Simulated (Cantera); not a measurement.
**Counterflow diffusion flame**

A counterflow diffusion flame at 2.60 bar, nozzles 20 mm apart: fuel side 100 % C₂H₆ at 525 K, oxidiser side 20.0 % O₂, 80.0 % N₂ at 550 K, fuel mass flux 1 times the oxidiser's; mixture-averaged transport, no radiation.

Cantera simulation using GRI-Mech 3.0 (53 species, 325 reactions); the numbers are that mechanism's predictions, not measurements. GRI-Mech 3.0 has no aromatics or soot, which form on the fuel side of real flames. The maximum strain rate includes the flame's own expansion and is several times the mean.

```
oxidiser flux (kg/m²/s)  max strain (1/s)  mean strain (1/s)  T max (K)  peak x OH  peak x H  peak x NO  peak x CO  peak x C₂H₂
-----------------------  ----------------  -----------------  ---------  ---------  --------  ---------  ---------  -----------
0.65                                  223               38.0       2197    0.00659   0.00249   0.000319     0.0557       0.0446
1                                     334               58.4       2173    0.00679   0.00276   0.000298     0.0552       0.0425
1.6                                   521               93.5       2148    0.00698   0.00308   0.000276     0.0550       0.0401
2.6                                   821                152       2122    0.00711   0.00344   0.000249     0.0552       0.0373
4.1                                  1250                240       2093    0.00711   0.00376   0.000217     0.0555       0.0344
6.4                                  1890                374       2061    0.00699   0.00404   0.000181     0.0561       0.0312
10                                   2840                584       2024    0.00668   0.00424   0.000141     0.0571       0.0277
```
x: mole fraction; the columns are a selection and need not sum to one.
